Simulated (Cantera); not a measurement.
Source: NASA polynomial tables (part measured, part estimated), evaluated in Cantera. Values are per mole of reaction as written; species without (g) are pure solids or liquids, kept so even where they would boil at 1 bar.

### Question
Between 475 and 725 K, where is each reaction favourable under standard conditions?
- Cl2(g) + 2 NH3(g) + 2 H(g) = 2 NH4Cl

### Answer
- Cl2(g) + 2 NH3(g) + 2 H(g) = 2 NH4Cl: ΔG° is -667 kJ at 475 K and -516 kJ at 725 K; it stays negative (K > 1). ΔH° is -949 kJ and ΔS° -597 J/K at 725 K.
